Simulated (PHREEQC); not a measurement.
Predominance of Cd at 25 °C: total Cd 5e-06 mol/kgw, in an inert sodium salt; pH is set by adding NaOH or an inert acid, and the ionic strength runs from 0.0011 to 0.53 mol/kgw over the map. No CO2 enters from the air. The second axis is log10 of total C(4) in mol/kgw; Cd is present as Cd, under 0.21 atm of O2. Only these solids could form: Cd(OH)2, Otavite.  Each point names the form that holds most of the Cd.

Computed with PHREEQC (ion-association model, wateq4f.dat).

Q: At log total C(4) = -2, how does the predominant form change with pH (grid from 1 to 13, step 0.75)?

A: Cd+2 at pH 1 to 6.25; Otavite (solid) at pH 7 to 11.5; Cd(OH)2 (solid) at pH 12.25 to 13.

Q: At log total C(4) = -4.33, how does the predominant form change with pH (grid from 1 to 13, step 0.75)?

A: Cd+2 at pH 1 to 7.75; Otavite (solid) at pH 8.5 to 10; Cd(OH)2 (solid) at pH 10.75 to 13.

Phases and species missing from the database can't appear, and slow reactions may keep a real system off this map.
